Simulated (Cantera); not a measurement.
Feed: 1 mol Fe3O4, 0.22 mol Cl2, a varied amount of H2, at 25000 Pa.

Cantera equilibrium calculation (NASA polynomials, part measured and part estimated; ideal gas, pure solids and liquids). Candidate condensed phases: Fe, FeCl2, FeCl3, FeO, Fe(OH)2, Fe(OH)3, Fe2O3, Fe3O4, H2O; 22 gas species. Mutual solubility and eutectic melting of coexisting phases are not modelled. The tables' stoichiometric FeO is somewhat more stable than real wüstite, so its field is too wide. FeO: taken at fixed stoichiometry. Kinetics and transport are ignored.

Stable condensed phases, one row left out:

```
T in K \ n(H2) in mol
         0.84    1  1.2  1.4  1.7    2  2.3  2.7  3.2  3.8  4.5  5.4
   1550     A    A    A    B    B    B    B    B    B    C    C    C
   1500     A    A    A    B    B    B    B    B    B    C    C    C
   1400     A    A    A    B    B    B    B    B    B    B    C    C
   1350     A    A    A    B    B    B    B    B    B    B    C    C
   1300     A    A    A    B    B    B    B    B    B    B    C    C
   1250     A    A    A    B    B    B    B    B    B    B    B    C
   1200     A    A    A    B    B    B    B    B    B    B    B    C
   1150     A    A    A    B    B    B    B    B    B    B    B    C
   1100     A    A    A    B    B    B    B    B    B    B    B    B
```

A: FeO + Fe3O4; B: FeO; C: Fe + FeO.

**Question.** Give the row for 1450 K.

**Answer.** 0.84: FeO + Fe3O4; 1: FeO + Fe3O4; 1.2: FeO + Fe3O4; 1.4: FeO; 1.7: FeO; 2: FeO; 2.3: FeO; 2.7: FeO; 3.2: FeO; 3.8: FeO; 4.5: Fe + FeO; 5.4: Fe + FeO.
